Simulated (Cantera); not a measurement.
Input: 1 mol SiH4, a varied amount of CO2, at 133 Pa.

Cantera equilibrium calculation (NASA polynomials, part measured and part estimated; ideal gas, pure solids and liquids). Candidate condensed phases: C, C6H6, C7H8, C8H18, H2O, Si, SiC, SiO2; 123 gas species. Mutual solubility and eutectic melting of coexisting phases are not modelled. The tables hold silica as quartz up to 1696 K and as liquid above; real silica turns to tridymite and cristobalite and melts near 1996 K. Rates play no part.

Problem. What condenses at these points (T in K, n(CO2) in mol): (798, 0.81); (1248, 6); (1698, 0.81); (798, 0.45); (798, 2.5); (948, 1.4); (1998, 1.4)?

Solution. 
```csv
T (K),n(CO2) in mol,condensed phases,Si condensed (%)
798,0.81,C + SiC + SiO2,100.0
1248,6,SiO2,100.0
1698,0.81,SiC,9.5
798,0.45,Si + SiC + SiO2,100.0
798,2.5,SiO2,100.0
948,1.4,C + SiO2,100.0
1998,1.4,gas only,0.0
```
